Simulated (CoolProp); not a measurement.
The fluid at 407.87 K and 0.889 MPa is throttled through a valve to 0.158 MPa with no heat exchange. The same conditions are run with several fluids, on thermodynamics alone (safety and materials aside).

Model: reference Helmholtz-energy equation of state of each fluid (R1234ze(Z): Akasaka 2019; R404A: Lemmon 2003; neopentane: Lemmon 2006; R1234ze(E): Thol 2016; n-perfluoropentane: Gao 2022), in CoolProp. Blends and air are pseudo-pure fits.

**Question.** Rank R1234ze(Z), R404A, neopentane, R1234ze(E), n-perfluoropentane by temperature change (K), highest first.

**Answer.** R404A (-4.9), R1234ze(E) (-6.1), neopentane (-7.4), n-perfluoropentane (-7.5), R1234ze(Z) (-10.3)

```csv
fluid,final density (kg/m³)
R1234ze(Z),5.57
R404A,4.64
neopentane,3.50
R1234ze(E),5.46
n-perfluoropentane,14.1
```
